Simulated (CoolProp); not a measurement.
A single-stage vapour-compression cycle with the fluid: evaporating at 258.15 K (dew point), condensing at 301.15 K (bubble point), superheat 5 K, subcooling 8 K, compressor efficiency 0.8, no pressure losses. The same conditions are run with several fluids, on thermodynamics alone (safety and materials aside).

Model: reference Helmholtz-energy equation of state of each fluid (R404A: Lemmon 2003; sulfur dioxide: Gao 2016; propylene: Lemmon 2013; R245ca: Zhou 2016; 1-butene: Lemmon 2005; R1336mzz(Z): McLinden 2020), in CoolProp. Blends and air are pseudo-pure fits.

```csv
fluid,cooling COP,pressure ratio,discharge temperature (K),refrigerating effect (kJ/kg),volumetric capacity (kJ/m³)
R404A,3.93,3.76,317.4,134,2400
sulfur dioxide,4.17,5.37,396.6,349,843
propylene,?,?,325.5,320,?
R245ca,4.33,7.15,314.1,183,178
1-butene,4.33,4.56,319.3,330,623
R1336mzz(Z),4.30,7.28,?,148,?
```

Problem. What belongs in the gaps?

Solution. 
- propylene, cooling COP: 4.14
- propylene, pressure ratio: 3.42
- propylene, volumetric capacity (kJ/m³): 2440
- R1336mzz(Z), discharge temperature (K): 308.1
- R1336mzz(Z), volumetric capacity (kJ/m³): 128
